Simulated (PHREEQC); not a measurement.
**Acid mine or pickling water: an equilibrium model**

Model water analysis in mmol/kgw, 25 °C, pH 1.88, pe 10.6:

```json
[
 {"constituent": "Na", "mmol/kgw": "107"},
 {"constituent": "K", "mmol/kgw": "0.853"},
 {"constituent": "Ca", "mmol/kgw": "3.17"},
 {"constituent": "Mg", "mmol/kgw": "0.394"},
 {"constituent": "Cl", "mmol/kgw": "17.7"},
 {"constituent": "S(6)", "mmol/kgw": "60.4"},
 {"constituent": "Cu(2)", "mmol/kgw": "0.0183"},
 {"constituent": "Ba", "mmol/kgw": "0.02"}
]
```

Valence states are taken as typed.

Equilibrium calculation in PHREEQC: ion-association model, phreeqc.dat.

Each row changes one thing in this solution. This is a speciation only: nothing precipitates in the calculation.

```json
[
 {"case": "as made", "ionic strength (mol/kgw)": "0.153", "Na+ (mol/kgw)": "0.101", "SO4-2 (mol/kgw)": "0.0344", "HSO4- (mol/kgw)": "0.0187", "NaSO4- (mol/kgw)": "0.00562", "Ca+2 (mol/kgw)": "0.00183", "SI of Gypsum (CaSO4:2H2O)": "-0.58", "SI of Halite (NaCl)": "-4.57"},
 {"case": "Cu(2) from 0.0183 to 0.0549 mmol/kgw", "ionic strength (mol/kgw)": "0.153", "Na+ (mol/kgw)": "0.101", "SO4-2 (mol/kgw)": "0.0344", "HSO4- (mol/kgw)": "0.0187", "NaSO4- (mol/kgw)": "0.00562", "Ca+2 (mol/kgw)": "0.00183", "SI of Gypsum (CaSO4:2H2O)": "-0.58", "SI of Halite (NaCl)": "-4.57"},
 {"case": "all concentrations times 4 at the same typed pH", "ionic strength (mol/kgw)": "0.567", "Na+ (mol/kgw)": "?", "SO4-2 (mol/kgw)": "0.135", "HSO4- (mol/kgw)": "0.0460", "NaSO4- (mol/kgw)": "0.0521", "Ca+2 (mol/kgw)": "0.00579", "SI of Gypsum (CaSO4:2H2O)": "+0.16", "SI of Halite (NaCl)": "?"},
 {"case": "temperature from 25 to 65 °C at the same typed pH", "ionic strength (mol/kgw)": "0.136", "Na+ (mol/kgw)": "0.103", "SO4-2 (mol/kgw)": "0.0224", "HSO4- (mol/kgw)": "0.0320", "NaSO4- (mol/kgw)": "?", "Ca+2 (mol/kgw)": "0.00193", "SI of Gypsum (CaSO4:2H2O)": "-0.68", "SI of Halite (NaCl)": "-4.60"}
]
```

Problem. Fill in the missing entries.

Solution. 
- all concentrations times 4 at the same typed pH, Na+ (mol/kgw): 0.376
- all concentrations times 4 at the same typed pH, SI of Halite (NaCl): -3.48
- temperature from 25 to 65 °C at the same typed pH, NaSO4- (mol/kgw): 0.00444

Species that the database lacks are ignored. Some of these states are supersaturated (in Barite, Gypsum, for instance). Away from 25 °C the constants follow the database's enthalpies or fits; those with neither stay at their 25 °C values.
